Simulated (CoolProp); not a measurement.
A single-stage vapour-compression cycle with R1123: evaporating at 209.15 K (dew point), condensing at 269.15 K (bubble point), superheat 5 K, subcooling 5 K, compressor efficiency 0.8, no pressure losses. Each further row changes one setting.

Computed with CoolProp (reference Helmholtz-energy equation of state, Akasaka 2020).

```
case                              cooling COP  pressure ratio  discharge temperature (K)  refrigerating effect (kJ/kg)  volumetric capacity (kJ/m³)
--------------------------------  -----------  --------------  -------------------------  ----------------------------  ---------------------------
as stated                                2.15            11.0                      317.6                           157                          654
evaporating temperature 214.15 K         2.47            8.48                 (withheld)                    (withheld)                          849
condensing temperature 264.15 K    (withheld)      (withheld)                      310.4                           164                          684
subcooling 10 K                    (withheld)            11.0                      317.6                           164                          684
superheat 15 K                           2.14            11.0                      328.8                           164                   (withheld)
compressor efficiency 0.7          (withheld)            11.0                      328.5                           157                          654
```

Problem. What belongs in the gaps?

Solution. 
- evaporating temperature 214.15 K, discharge temperature (K): 312.1
- evaporating temperature 214.15 K, refrigerating effect (kJ/kg): 160
- condensing temperature 264.15 K, cooling COP: 2.42
- condensing temperature 264.15 K, pressure ratio: 9.42
- subcooling 10 K, cooling COP: 2.25
- superheat 15 K, volumetric capacity (kJ/m³): 650
- compressor efficiency 0.7, cooling COP: 1.88
